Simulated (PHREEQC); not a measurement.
PHREEQC input (ion-association model, wateq4f.dat):

```
SOLUTION 1
  temp 25
  units mol/kgw
  pH 7 charge
  S(6) 5.4e-05
  Ca 5.4e-05
  S(-2) 0.21
  Na 0.42
  Br 0.00016
END
```

Output (species under 1e-10 mol/kgw left out):

```
Initial solution 1.

-----------------------------Solution composition------------------------------

	Elements           Molality       Moles

	Br                1.600e-04   1.600e-04
	Ca                5.400e-05   5.400e-05
	Na                4.200e-01   4.200e-01
	S(-2)             2.100e-01   2.100e-01
	S(6)              5.400e-05   5.400e-05

----------------------------Description of solution----------------------------

                                       pH  =  12.682      Charge balance
                                       pe  =   4.000
                        Activity of water  =   0.988
                 Ionic strength (mol/kgw)  =   5.538e-01
                       Mass of water (kg)  =   1.000e+00
                 Total alkalinity (eq/kg)  =   4.198e-01
                       Temperature (°C)  =  25.00
                  Electrical balance (eq)  =  -8.923e-13
 Percent error, 100*(Cat-|An|)/(Cat+|An|)  =  -0.00
                               Iterations  =   9
                                  Total H  = 1.111650e+02
                                  Total O  = 5.558265e+01

---------------------------------Redox couples---------------------------------

	Redox couple             pe  Eh (volts)

	S(-2)/S(6)         -10.5279     -0.6228

----------------------------Distribution of species----------------------------

                                               Log       Log       Log    mole V
   Species          Molality    Activity  Molality  Activity     Gamma  cm³/mol

   OH-             7.621e-02   4.759e-02    -1.118    -1.323    -0.205     (0)
   H2O             5.551e+01   9.880e-01     1.744    -0.005     0.000     18.07
Br            1.600e-04
   Br-             1.600e-04   1.178e-04    -3.796    -3.929    -0.133     (0)
Ca            5.400e-05
   Ca+2            4.192e-05   1.073e-05    -4.378    -4.969    -0.592     (0)
   CaOH+           1.206e-05   8.465e-06    -4.918    -5.072    -0.154     (0)
   CaSO4           1.405e-08   1.596e-08    -7.852    -7.797     0.055     (0)
Na            4.200e-01
   Na+             4.200e-01   2.971e-01    -0.377    -0.527    -0.150     (0)
   NaSO4-          1.617e-05   1.110e-05    -4.791    -4.955    -0.164     (0)
S(-2)         2.100e-01
   S-2             1.336e-01   2.771e-02    -0.874    -1.557    -0.683     (0)
   HS-             7.638e-02   4.769e-02    -1.117    -1.322    -0.205     (0)
   H2S             7.630e-08   8.667e-08    -7.117    -7.062     0.055     (0)
S(6)          5.400e-05
   SO4-2           3.781e-05   7.453e-06    -4.422    -5.128    -0.705     (0)
   NaSO4-          1.617e-05   1.110e-05    -4.791    -4.955    -0.164     (0)
   CaSO4           1.405e-08   1.596e-08    -7.852    -7.797     0.055     (0)

------------------------------Saturation indices-------------------------------

  Phase               SI** log IAP   log K(298 K,   1 atm)

  Gypsum           -5.53    -10.11   -4.58  CaSO4:2H2O
  H2(g)           -33.36    -36.51   -3.15  H2
  H2O(g)           -1.52     -0.01    1.51  H2O
  H2S(g)           -6.07     -7.06   -1.00  H2S
  Mirabilite       -5.12     -6.23   -1.11  Na2SO4:10H2O
  O2(g)           -16.47    -19.36   -2.89  O2
  Portlandite      -2.42     20.38   22.80  Ca(OH)2
  Sulfur           21.47      6.44  -15.03  S
  Thenardite       -6.00     -6.18   -0.18  Na2SO4

**For a gas, SI = log10(fugacity). Fugacity = pressure * phi / 1 atm.
  For ideal gases, phi = 1.
```

Precipitation was switched off in this run. With this much S-2 the pH rests on the database's HS-/S-2 constant; if that pK is higher, the solution is more alkaline. The database's pK near 12.9 for HS-/S-2 is now thought far too low, so its S-2 is overstated. The polysulfide entries of wateq4f.dat were taken out for this run. Rows of some solids may be left out of the saturation table. The pe isn't typed and stays at its default of 4, so the indices of metals, sulfur and redox gases mean little.
